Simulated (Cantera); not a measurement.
## Premixed flame

A freely propagating, adiabatic, planar premixed flame of 7.25 % CH4, 2.46 % H2, 19.0 % O2, 71.3 % N2, equivalence ratio 0.83, unburnt at 700 K and 0.987 atm; mixture-averaged transport, grid criteria slope 0.08 and curve 0.16, no radiation.

Computed with Cantera and GRI-Mech 3.0 (53 species, 325 reactions). Burning velocities carry a grid error of a few per cent, more on coarse grids.

```
z (mm)   T (K)  u (m/s)     x CH4     x H2    x O2     x HO2    x CH2O   x H2O2
-------  -----  -------  --------  -------  ------  --------  --------  -------
-0.906     700     1.92    0.0725   0.0246   0.190   1.34e-7   5.44e-8    <1e-8
-0.604     701     1.93    0.0724   0.0246   0.190   2.03e-6   1.14e-6  8.41e-8
-0.453     705     1.94    0.0722   0.0245   0.190   1.18e-5   8.65e-6  5.10e-7
-0.302     735     2.02    0.0704   0.0244   0.188   6.55e-5   7.87e-5  3.29e-6
-0.151     996     2.76    0.0550   0.0242   0.168  0.000147  0.000599  1.13e-5
-0.0755   1346     3.76    0.0324   0.0237   0.135  0.000206  0.000997  8.72e-6
0         1706     4.80   0.00879   0.0204  0.0908  0.000154  0.000747  1.42e-6
0.0755    1865     5.26  0.000843   0.0143  0.0629   3.37e-5  0.000145  5.11e-7
0.151     1914     5.38   4.51e-5   0.0110  0.0523   1.37e-5   9.65e-6  4.10e-7
0.302     1971     5.51   1.96e-7  0.00983  0.0463   1.03e-5   4.71e-8  3.48e-7
0.604     2046     5.69     <1e-8  0.00894  0.0427   7.75e-6     <1e-8  2.68e-7
1.21      2131     5.89     <1e-8  0.00703  0.0401   5.40e-6     <1e-8  1.98e-7
2.42      2211     6.08     <1e-8  0.00484  0.0377   3.72e-6     <1e-8  1.52e-7
```
x: mole fraction of selected species; z is measured from the peak of heat release.

```yaml
laminar_burning_velocity: 192 cm/s
thermal_thickness: 0.302 mm
peak x(HO2): 0.000217
peak x(CH2O): 0.00102
peak x(H2O2): 1.17e-5
grid_points: 151
```
